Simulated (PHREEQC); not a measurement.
PHREEQC input (ion-association model, phreeqc.dat):

```
SOLUTION 1
  temp 20
  units mmol/kgw
  pH 7 charge
  P 2
  K 2
  C(4) 38.5
  Na 77
END
```

Output (species under 1e-10 mol/kgw left out):

```
Initial solution 1.

-----------------------------Solution composition------------------------------

	Elements           Molality       Moles

	C(4)              3.850e-02   3.850e-02
	K                 2.000e-03   2.000e-03
	Na                7.700e-02   7.700e-02
	P                 2.000e-03   2.000e-03

----------------------------Description of solution----------------------------

                                       pH  =  10.993      Charge balance
                                       pe  =   4.000
    Specific Conductance (µS/cm,  20°C)  = 5407
                        Density (g/cm³)  =   1.00268
                               Volume (L)  =   1.00168
                        Activity of water  =   0.998
                 Ionic strength (mol/kgw)  =   9.712e-02
                       Mass of water (kg)  =   1.000e+00
                 Total alkalinity (eq/kg)  =   7.700e-02
                       Total CO2 (mol/kg)  =   3.850e-02
                       Temperature (°C)  =  20.00
                  Electrical balance (eq)  =  -2.143e-11
 Percent error, 100*(Cat-|An|)/(Cat+|An|)  =  -0.00
                               Iterations  =   9
                                  Total H  = 1.110182e+02
                                  Total O  = 5.563059e+01

----------------------------Distribution of species----------------------------

                                               Log       Log       Log    mole V
   Species          Molality    Activity  Molality  Activity     Gamma  cm³/mol

   OH-             8.783e-04   6.722e-04    -3.056    -3.172    -0.116     -3.97
   H2O             5.551e+01   9.981e-01     1.744    -0.001     0.000     18.05
C(4)          3.850e-02
   CO3-2           2.561e-02   1.005e-02    -1.592    -1.998    -0.406     -4.66
   NaCO3-          9.758e-03   7.655e-03    -2.011    -2.116    -0.105     -0.85
   HCO3-           3.064e-03   2.425e-03    -2.514    -2.615    -0.102     24.77
   NaHCO3          7.257e-05   7.421e-05    -4.139    -4.130     0.010      1.80
   CO2             5.817e-08   5.949e-08    -7.235    -7.226     0.010     34.19
K             2.000e-03
   K+              1.998e-03   1.534e-03    -2.699    -2.814    -0.115      9.06
   KHPO4-          2.395e-06   1.896e-06    -5.621    -5.722    -0.102     38.84
Na            7.700e-02
   Na+             6.709e-02   5.289e-02    -1.173    -1.277    -0.103     -1.37
   NaCO3-          9.758e-03   7.655e-03    -2.011    -2.116    -0.105     -0.85
   NaHPO4-         8.257e-05   6.535e-05    -4.083    -4.185    -0.102     40.14
   NaHCO3          7.257e-05   7.421e-05    -4.139    -4.130     0.010      1.80
P             2.000e-03
   HPO4-2          1.657e-03   6.337e-04    -2.781    -3.198    -0.417      7.86
   PO4-3           2.581e-04   2.539e-05    -3.588    -4.595    -1.007    -20.63
   NaHPO4-         8.257e-05   6.535e-05    -4.083    -4.185    -0.102     40.14
   KHPO4-          2.395e-06   1.896e-06    -5.621    -5.722    -0.102     38.84
   H2PO4-          1.349e-07   1.068e-07    -6.870    -6.972    -0.102     33.67

------------------------------Saturation indices-------------------------------

  Phase               SI** log IAP   log K(293 K,   1 atm)

  CO2(g)           -5.82     -7.23   -1.41  CO2
  H2(g)           -30.03    -33.11   -3.09  H2
  H2O(g)           -1.63     -0.00    1.63  H2O
  O2(g)           -24.94    -27.80   -2.85  O2

**For a gas, SI = log10(fugacity). Fugacity = pressure * phi / 1 atm.
  For ideal gases, phi = 1.
```

No solid was allowed to form. Species that the database lacks are ignored. Rows of some solids may be left out of the saturation table. The pe isn't typed and stays at its default of 4, so the indices of metals, sulfur and redox gases mean little.
